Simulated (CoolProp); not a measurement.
A single-stage vapour-compression cycle with the fluid: evaporating at 283.15 K (dew point), condensing at 346.15 K (bubble point), superheat 5 K, subcooling 8 K, compressor efficiency 0.75, no pressure losses. The same conditions are run with several fluids, on thermodynamics alone (safety and materials aside).

Model: reference Helmholtz-energy equation of state of each fluid (R407C: Lemmon 2003; ammonia: Gao 2020; R365MFC: Lemmon 2016; vinyl chloride: Thol 2022; R114: Platzer 1990; isopentane: Lemmon 2006), in CoolProp. The equations of Platzer and Polt are older, rougher fits. Blends and air are pseudo-pure fits.

```json
[
 {"fluid": "R407C", "cooling COP": "2.02", "pressure ratio": "5.64", "discharge temperature (K)": "381.8", "refrigerating effect (kJ/kg)": "116", "volumetric capacity (kJ/m³)": "3080"},
 {"fluid": "ammonia", "cooling COP": "2.63", "pressure ratio": "5.77", "discharge temperature (K)": "461.1", "refrigerating effect (kJ/kg)": "968", "volumetric capacity (kJ/m³)": "4590"},
 {"fluid": "R365MFC", "cooling COP": "2.62", "pressure ratio": "9.73", "discharge temperature (K)": "346.1", "refrigerating effect (kJ/kg)": "130", "volumetric capacity (kJ/m³)": "243"},
 {"fluid": "vinyl chloride", "cooling COP": "2.78", "pressure ratio": "5.44", "discharge temperature (K)": "397.4", "refrigerating effect (kJ/kg)": "254", "volumetric capacity (kJ/m³)": "1710"},
 {"fluid": "R114", "cooling COP": "2.49", "pressure ratio": "6.17", "discharge temperature (K)": "346.1", "refrigerating effect (kJ/kg)": "81.2", "volumetric capacity (kJ/m³)": "779"},
 {"fluid": "isopentane", "cooling COP": "2.65", "pressure ratio": "7.36", "discharge temperature (K)": "346.2", "refrigerating effect (kJ/kg)": "236", "volumetric capacity (kJ/m³)": "381"}
]
```

The compression ends wet for: R365MFC; R114; isopentane.
